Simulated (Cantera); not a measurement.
A perfectly stirred reactor is fed with 3.09 % C₂H₆, 20.4 % O₂, 76.5 % N₂, equivalence ratio 0.53, at 25000 Pa; it is adiabatic with a 800 K inlet, and is followed from long to short residence time, starting on the burning branch (τ in s: 0.19, 0.085, 0.039, 0.018, 0.0083, 0.0038, 0.0017, 0.0008, 0.00037, 0.00017, 7.8e-05, 3.6e-05, 1.7e-05).

Computed with Cantera and GRI-Mech 3.0 (53 species, 325 reactions).

One state of this run: T (K) = 1752; x C₂H₆ = 2.30e-5; x O₂ = 0.0959; x OH = 0.00677; x CO₂ = 0.0483; x NO = 9.38e-6. x: mole fraction; the columns are a selection and need not sum to one.

Which value of τ (s) does it belong to?
(A) 1.7e-5
(B) 0.00017
(C) 0.0017
(D) 0.085

C, 0.0017
